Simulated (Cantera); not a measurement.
A freely propagating, adiabatic, planar premixed flame of 8.36 % C2H6, 19.5 % O2, 72.2 % N2, equivalence ratio 1.5, unburnt at 425 K and 500000 Pa; mixture-averaged transport, grid criteria slope 0.08 and curve 0.16, no radiation.

Detailed kinetics in Cantera: GRI-Mech 3.0 (53 species, 325 reactions). Burning velocities carry a grid error of a few per cent, more on coarse grids.

Predict: laminar burning velocity; thermal thickness; peak x(H2O2); peak x(HCO); peak x(H).


```
Property                     Result
------------------------  ---------
laminar burning velocity  23.7 cm/s
thermal thickness          0.169 mm
peak x(H2O2)               0.000319
peak x(HCO)                 1.22e-5
peak x(H)                   0.00110
```
